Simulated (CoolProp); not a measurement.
A single-stage vapour-compression cycle with R1123: evaporating at 213.15 K (dew point), condensing at 245.15 K (bubble point), superheat 2 K, subcooling 8 K, compressor efficiency 0.85, no pressure losses. Each further row changes one setting.

Values from CoolProp's reference Helmholtz-energy equation of state, Akasaka 2020.

```
case                              cooling COP  pressure ratio  discharge temperature (K)  refrigerating effect (kJ/kg)  volumetric capacity (kJ/m³)
--------------------------------  -----------  --------------  -------------------------  ----------------------------  ---------------------------
as stated                                5.20            4.00                      270.9                           195                         1000
evaporating temperature 218.15 K         6.44            3.12                      266.3                           197                         1280
condensing temperature 240.15 K          6.30            3.31                      263.0                           201                         1030
subcooling 13 K                          5.38            4.00                      270.9                           201                         1030
superheat 12 K                           5.13            4.00                      281.5                           202                          986
compressor efficiency 0.75               4.59            4.00                      276.7                           195                         1000
```
